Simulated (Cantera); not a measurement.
Gas mixture: CH₃OH : NH₃ = 0.65 : 0.14 (molar parts), at 100.0 Torr, frozen composition.

Cantera's kinetic-theory transport with the Lennard-Jones parameters of GRI-Mech 3.0, ideal gas; thermal conductivity in the multicomponent form. Polar gases are described roughly by these parameters. The composition is frozen, though it would react at the higher temperatures.

D: mixture-averaged diffusion coefficient of that species in the mixture.

| T (K) | ρ (kg/m³) | cp (J/kg/K) | μ (µPa s) | λ (mW/m/K) | Pr | D (cm²/s) NH₃ | D (cm²/s) O | D (cm²/s) CO₂ |
|---|---|---|---|---|---|---|---|---|
| 400 | 0.118 | 1672 | 13.3 | 30.5 | 0.727 | 2.00 | 3.37 | (withheld) |
| 550 | 0.0857 | 2042 | 18.3 | 51.0 | 0.732 | 3.78 | 5.99 | (withheld) |
| 700 | 0.0673 | 2369 | 23.1 | 74.2 | 0.737 | 6.03 | 9.16 | (withheld) |
| 850 | 0.0554 | 2622 | 27.5 | 97.7 | 0.739 | 8.71 | 12.8 | (withheld) |
| 1000 | 0.0471 | 2852 | 31.7 | 122 | 0.741 | 11.8 | 16.9 | (withheld) |
| 1150 | 0.0410 | 3034 | 35.6 | 146 | 0.742 | 15.2 | 21.5 | (withheld) |

Question: Some entries are withheld; supply them.

Answer: 
- 400, D (cm²/s) CO₂: 1.53
- 550, D (cm²/s) CO₂: 2.82
- 700, D (cm²/s) CO₂: 4.43
- 850, D (cm²/s) CO₂: 6.30
- 1000, D (cm²/s) CO₂: 8.43
- 1150, D (cm²/s) CO₂: 10.8
